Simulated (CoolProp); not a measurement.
R1123 at 421.64 K and 0.188 MPa is throttled through a valve to 0.00443 MPa with no heat exchange. Each further row changes one setting.

Values from CoolProp's reference Helmholtz-energy equation of state, Akasaka 2020.

| case | final density (kg/m³) |
|---|---|
| as stated | 0.104 |
| outlet pressure 0.00133 MPa | 0.0312 |
| outlet pressure 0.00576 MPa | 0.135 |
